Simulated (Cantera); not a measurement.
What does this Cantera script print?

```python
import numpy as np
import cantera as ct

gas_names = """
    C CF CF2 CF3 CF4 C2 C2F2 C2F4 C3 C4 C5 F F2
""".split()
cond_names = """
    C(gr)
""".split()


# ... load() reads the species with a 1 bar reference pressure and builds the phases ...
atoms = {
    'C2F6': {'C': 2, 'F': 6},
    'F2': {'F': 2},
}
top_T = {'C(gr)': 4500}  # K; cautious upper limits of use, not melting points


# ... equilibrate(T, P, feed) seeds the gas with the atoms and calls Mixture.equilibrate('TP', solver="vcs", rtol=1e-11, max_steps=5000) ...
results = []
feed = {'C2F6': 1, 'F2': 2.9}  # mol
P = 100000  # Pa
for T in [2098, 2173, 2248, 2323, 2398, 2473, 2548, 2623, 2698, 2773, 2848, 2923, 2998, 3073]:
    mix = equilibrate(T, P, feed)
    results.append((T, P, feed, dict(zip(mix.species_names, mix.species_moles))))
    x = sorted(zip(gas.X, gas.species_names), reverse=True)
    print(f"T = {T:g} K  P = {P:g} Pa  gas = {mix.phase_moles(0):.4g} mol")
    print("   x: " + "  ".join(f"{s} {v:.3e}" for v, s in x if v > 0.0001))
    print("   condensed (mol): " + ("  ".join(f"{mix.phase(i).name} {mix.phase_moles(i):.4g}"
          for i in range(1, mix.n_phases) if mix.phase_moles(i) > 1e-12) or "none"))
```

Result:

```
T = 2098 K  P = 100000 Pa  gas = 5.793 mol
   x: F 6.535e-01  CF4 3.452e-01  F2 1.238e-03
   condensed (mol): none
T = 2173 K  P = 100000 Pa  gas = 5.795 mol
   x: F 6.540e-01  CF4 3.451e-01  F2 8.874e-04
   condensed (mol): none
T = 2248 K  P = 100000 Pa  gas = 5.797 mol
   x: F 6.543e-01  CF4 3.450e-01  F2 6.499e-04
   condensed (mol): none
T = 2323 K  P = 100000 Pa  gas = 5.798 mol
   x: F 6.546e-01  CF4 3.447e-01  F2 4.853e-04  CF3 1.596e-04
   condensed (mol): none
T = 2398 K  P = 100000 Pa  gas = 5.801 mol
   x: F 6.549e-01  CF4 3.443e-01  CF3 3.822e-04  F2 3.691e-04
   condensed (mol): none
T = 2473 K  P = 100000 Pa  gas = 5.808 mol
   x: F 6.554e-01  CF4 3.431e-01  CF3 8.657e-04  CF2 3.898e-04  F2 2.854e-04
   condensed (mol): none
T = 2548 K  P = 100000 Pa  gas = 5.826 mol
   x: F 6.565e-01  CF4 3.400e-01  CF3 1.855e-03  CF2 1.408e-03  F2 2.245e-04
   condensed (mol): none
T = 2623 K  P = 100000 Pa  gas = 5.875 mol
   x: F 6.594e-01  CF4 3.320e-01  CF2 4.625e-03  CF3 3.736e-03  F2 1.800e-04
   condensed (mol): none
T = 2698 K  P = 100000 Pa  gas = 6.003 mol
   x: F 6.667e-01  CF4 3.127e-01  CF2 1.350e-02  CF3 6.921e-03  F2 1.480e-04
   condensed (mol): none
T = 2773 K  P = 100000 Pa  gas = 6.295 mol
   x: F 6.822e-01  CF4 2.728e-01  CF2 3.346e-02  CF3 1.130e-02  CF 1.682e-04  F2 1.261e-04
   condensed (mol): none
T = 2848 K  P = 100000 Pa  gas = 6.834 mol
   x: F 7.073e-01  CF4 2.095e-01  CF2 6.710e-02  CF3 1.549e-02  CF 5.917e-04  F2 1.115e-04
   condensed (mol): none
T = 2923 K  P = 100000 Pa  gas = 7.601 mol
   x: F 7.368e-01  CF4 1.367e-01  CF2 1.074e-01  CF3 1.740e-02  CF 1.604e-03  F2 1.005e-04
   condensed (mol): none
T = 2998 K  P = 100000 Pa  gas = 8.409 mol
   x: F 7.621e-01  CF2 1.417e-01  CF4 7.625e-02  CF3 1.632e-02  CF 3.509e-03
   condensed (mol): none
T = 3073 K  P = 100000 Pa  gas = 9.052 mol
   x: F 7.790e-01  CF2 1.630e-01  CF4 3.788e-02  CF3 1.343e-02  CF 6.595e-03
   condensed (mol): none
```

Equilibrium computed with Cantera from the NASA thermochemical tables; the gas is ideal and each condensed phase is pure. The feed counts by its element totals alone. Gases not in the tables: C2F6 and larger saturated fluorocarbons.
